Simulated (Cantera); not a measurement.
What does this Cantera script print?

```python
import numpy as np
import cantera as ct

gas_names = """
    C CF CF2 CF3 CF4 CH CHF3 CH2 CH2F2 CH3 CH3F CH4 C2 C2F2 C2F4 C2H C2HF C2H2,acetylene C2H2,vinylidene
    C2H3,vinyl C2H4 C2H5 C2H6 C3 C3H3,propargyl C3H4,allene C3H4,propyne C3H4,cyclo- C3H5,allyl
    C3H6,propylene C3H6,cyclo- C3H7,n-propyl C3H7,i-propyl C3H8 C4 C4H2 C4H4,1,3-cyclo- C4H6,butadiene
    C4H6,2-butyne C4H6,cyclo- C4H8,1-butene C4H8,cis2-buten C4H8,tr2-butene C4H8,isobutene C4H8,cyclo-
    C4H9,n-butyl C4H9,i-butyl C4H9,s-butyl C4H9,t-butyl C4H10,isobutane C4H10,n-butane C5 C5H6,1,3cyclo-
    C5H8,cyclo- C5H10,1-pentene C5H10,cyclo- C5H11,pentyl C5H11,t-pentyl C5H12,n-pentane C5H12,i-pentane
    CH3C(CH3)2CH3 C6H2 C6H5,phenyl C6H6 C6H10,cyclo- C6H12,1-hexene C6H12,cyclo- C6H13,n-hexyl
    C7H7,benzyl C7H8 C7H14,1-heptene C7H15,n-heptyl C7H16,n-heptane C8H8,styrene C8H10,ethylbenz
    C8H16,1-octene C8H17,n-octyl C8H18,isooctane C8H18,n-octane C9H19,n-nonyl C10H8,naphthale
    C10H21,n-decyl C12H9,o-bipheny C12H10,bipheny F F2 H HF H2 H2F2 H3F3 H4F4 H5F5 H6F6 H7F7
""".split()
cond_names = """
    C(gr) C6H6(L) C7H8(L) C8H18(L),n-octa
""".split()


def load(file, names, dense=False):
    # The tables refer to 1 bar. Condensed volumes are neglected.
    table = {s.name: s for s in ct.Species.list_from_file(file)}
    out = []
    for n in names:
        d = dict(table[n].input_data)
        d["thermo"] = dict(d["thermo"], **{"reference-pressure": 1e5})
        if dense:
            d["equation-of-state"] = {"model": "constant-volume", "density": "1e6 g/cm^3"}
        out.append(ct.Species.from_dict(d))
    return out


gas = ct.Solution(thermo="ideal-gas", species=load("nasa_gas.yaml", gas_names))
cond = {s.name: ct.Solution(thermo="fixed-stoichiometry", species=[s], name=s.name)
        for s in load("nasa_condensed.yaml", cond_names, dense=True)}
atoms = {
    'C2F6': {'C': 2, 'F': 6},
    'H2': {'H': 2},
}
top_T = {'C(gr)': 4500}  # K; cautious upper limits of use, not melting points


def equilibrate(T, P, feed):
    n = {}
    for name, mol in feed.items():
        for a, k in atoms[name].items():
            n[a] = n.get(a, 0.0) + k * mol
    gas.TPX = T, P, n
    mass = sum(n.values()) * gas.mean_molecular_weight
    gas.equilibrate("TP")
    valid = [c for c in cond.values() if c.min_temp <= T <= top_T.get(c.name, c.max_temp)]
    mix = ct.Mixture([(gas, mass / gas.mean_molecular_weight)] + [(c, 0.0) for c in valid])
    mix.T, mix.P = T, P
    mix.equilibrate("TP", solver="gibbs", rtol=1e-10, max_steps=50000)
    return mix


results = []
feed = {'C2F6': 1, 'H2': 1.3}  # mol
T = 2400  # K
for P in [1, 3.6, 13, 46, 170, 600, 2200, 7700, 28000, 100000]:
    mix = equilibrate(T, P, feed)
    results.append((T, P, feed, dict(zip(mix.species_names, mix.species_moles))))

top = {s: max(r[3][s] / sum(r[3][g] for g in gas_names) for r in results) for s in gas_names}
cols = sorted((s for s in top if top[s] > 1e-06), key=lambda s: -top[s])[:8]
seen = [c for c in cond_names if any(r[3].get(c, 0) > 1e-12 for r in results)]
print("log10 of partial pressures in bar; condensed amounts in mol")
print(f"{'P/Pa':>10s}" + "".join(f"{s[:9]:>10s}" for s in cols + seen))
for T, P, feed, n in results:
    ng = sum(n[g] for g in gas_names)
    print(f"{P:10.4g}" + "".join(f"{np.log10(max(n[s] / ng * P / 1e5, 1e-99)):10.3f}" for s in cols)
          + "".join(f"{n.get(c, 0):10.4g}" for c in seen))
```

Result:

```
log10 of partial pressures in bar; condensed amounts in mol
      P/Pa        HF         F       CF2       CF4         H        CF        C3       CF3     C(gr)
         1    -5.412    -5.255    -8.137   -14.753    -6.552    -6.880    -7.008   -12.627     1.692
       3.6    -4.820    -4.702    -7.033   -12.543    -6.512    -6.328    -7.008   -10.970     1.846
        13    -4.249    -4.153    -5.933   -10.344    -6.491    -5.778    -7.008    -9.320     1.854
        46    -3.689    -3.627    -4.881    -8.241    -6.457    -5.252    -7.008    -7.743     1.757
       170    -3.100    -3.124    -3.875    -6.229    -6.371    -4.749    -7.008    -6.234     1.501
       600    -2.517    -2.706    -3.041    -4.560    -6.206    -4.332    -7.008    -4.982     1.149
      2200    -1.907    -2.363    -2.355    -3.188    -5.938    -3.989    -7.008    -3.953    0.8914
      7700    -1.317    -2.115    -1.858    -2.194    -5.596    -3.740    -7.008    -3.207    0.8636
   2.8e+04    -0.720    -1.916    -1.460    -1.398    -5.199    -3.542    -7.008    -2.611    0.9433
     1e+05    -0.147    -1.749    -1.127    -0.731    -4.792    -3.375    -7.008    -2.111     1.022
```

Method: chemical equilibrium by Gibbs-energy minimisation in Cantera with the NASA 1993 tables (ideal gas, pure condensed phases). The feed counts by its element totals alone. The tables' values for C2F4 are old estimates; treat these amounts as uncertain. Gases not in the tables: C2F6 and larger saturated fluorocarbons.
